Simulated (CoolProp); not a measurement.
The fluid at 293.15 K and 6.53 MPa (liquid) is heated at constant pressure to 381.9 K. The same conditions are run with several fluids, on thermodynamics alone (safety and materials aside).

Computed with CoolProp (reference Helmholtz-energy equation of state of each fluid (CHF3 (R23): Penoncello 2003; decamethyltetrasiloxane (MD2M): Thol 2017; ethanol: Schroeder 2014; R21: Platzer 1990; R1234yf: Lemmon 2022)). The equations of Platzer and Polt are older, rougher fits.

**Question.** Rank CHF3 (R23), decamethyltetrasiloxane (MD2M), ethanol, R21, R1234yf by heat (kJ/kg), highest first.

**Answer.** ethanol (247), CHF3 (R23) (193), decamethyltetrasiloxane (MD2M) (161), R1234yf (134), R21 (96.2)

```
fluid                             final phase  final density (kg/m³)
------------------------------  -------------  ---------------------
CHF3 (R23)                      supercritical                    182
decamethyltetrasiloxane (MD2M)         liquid                    779
ethanol                                liquid                    714
R21                                    liquid                   1160
R1234yf                         supercritical                    755
```
